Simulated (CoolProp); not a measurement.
A single-stage vapour-compression cycle with R1234yf: evaporating at 223.15 K (dew point), condensing at 266.15 K (bubble point), superheat 5 K, subcooling 5 K, compressor efficiency 0.9, no pressure losses. Each further row changes one setting.

Values from CoolProp's reference Helmholtz-energy equation of state, Lemmon 2022.

```csv
case,cooling COP,pressure ratio,discharge temperature (K),refrigerating effect (kJ/kg),volumetric capacity (kJ/m³)
as stated,4.04,6.64,278.9,149,340
evaporating temperature 228.15 K,(withheld),(withheld),277.2,152,(withheld)
condensing temperature 261.15 K,(withheld),(withheld),273.7,155,355
subcooling 10 K,4.21,6.64,278.9,155,355
superheat 15 K,4.06,6.64,289.2,(withheld),342
compressor efficiency 0.8,3.59,6.64,284.0,149,340
```

Problem. Fill in the missing entries.

Solution. 
- evaporating temperature 228.15 K, cooling COP: 4.78
- evaporating temperature 228.15 K, pressure ratio: 5.11
- evaporating temperature 228.15 K, volumetric capacity (kJ/m³): 445
- condensing temperature 261.15 K, cooling COP: 4.69
- condensing temperature 261.15 K, pressure ratio: 5.53
- superheat 15 K, refrigerating effect (kJ/kg): 157
